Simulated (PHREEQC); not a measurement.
NaOH is added in steps, without added water, to 1 kg of water holding 0.055 mol HF, 0.002 mol H2SiF6 and 0.0034 mol H3BO3, at 25 °C. Oxygen is held at 0.21 atm. No CO2 enters from the air. Solids allowed: SiO2(a). Others were left out.

Base run: PHREEQC, ion-association model, wateq4f.dat. Each further column changes one thing. The table gives H2BO3- (mol/kgw).

```tsv
NaOH added (mol)	base	H3BO3 replaced by Na2B4O7 at the same molality	temperature from 25 to 85 °C	HF from 0.055 to 0.011 mol/kgw	no solid may form
0	4.47e-14	1.04e-10	9.78e-12	1.56e-10	4.47e-14
0.004812	5.14e-14	1.67e-10	1.11e-11	4.54e-10	5.14e-14
0.01203	7.71e-14	9.04e-10	1.78e-11	1.56e-8	7.71e-14
0.01684	1.19e-13	4.72e-9	?	?	1.19e-13
0.02406	2.94e-13	2.89e-8	8.25e-11	0.000890	2.94e-13
0.02888	6.59e-13	?	?	0.00332	6.59e-13
0.03609	3.63e-12	?	9.32e-10	0.00339	3.63e-12
0.04091	2.13e-11	4.74e-7	3.50e-9	0.00339	2.13e-11
0.04813	2.72e-9	1.53e-6	3.04e-8	0.00340	2.72e-9
0.05294	4.60e-8	?	1.03e-7	0.00340	4.60e-8
0.06016	5.91e-7	0.000118	4.04e-7	0.00340	5.91e-7
0.06497	1.49e-6	0.00453	1.78e-6	0.00340	1.49e-6
0.07219	0.00322	0.0109	0.00280	0.00340	0.00322
0.077	0.00338	0.0134	0.00325	0.00340	0.00338
```

Problem. Some entries are withheld; supply them.

Solution. 
- 0.01684, temperature from 25 to 85 °C: 3.00e-11
- 0.01684, HF from 0.055 to 0.011 mol/kgw: 8.70e-8
- 0.02888, H3BO3 replaced by Na2B4O7 at the same molality: 7.12e-8
- 0.02888, temperature from 25 to 85 °C: 1.91e-10
- 0.03609, H3BO3 replaced by Na2B4O7 at the same molality: 2.26e-7
- 0.05294, H3BO3 replaced by Na2B4O7 at the same molality: 3.12e-6

wateq4f.dat counts part of the HF as a dimer, H2F2, which phreeqc.dat doesn't know; its constant is uncertain. SiF6-2 is the database's only silicon fluoride. Real BF4- forms and hydrolyses slowly; the run takes it at equilibrium. At this temperature some constants are extrapolated from 25 °C, and those without enthalpy data are left unchanged.
